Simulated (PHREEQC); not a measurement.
Consider water at 20 °C with 0.0029 mol ZnSO4, 0.00028 mol KCl and 0.00045 mol MnSO4 per kg of water. Closed to the air; pH follows from the charge balance.

Model: ion-association model, wateq4f.dat, run in PHREEQC.

### Question
Give the saturation index SI = log(IAP/K) of Zn(OH)2-a (Zn(OH)2), Zincite(c) (ZnO), Zn(OH)2-e (Zn(OH)2), Goslarite (ZnSO4:7H2O), before anything precipitates. Which could form?

### Answer
Zn(OH)2-a -3.29; Zincite(c) -2.25; Zn(OH)2-e -2.34; Goslarite -3.57. All of them are undersaturated. (pH 5.99.)

A positive SI says that a solid can form, not how fast.
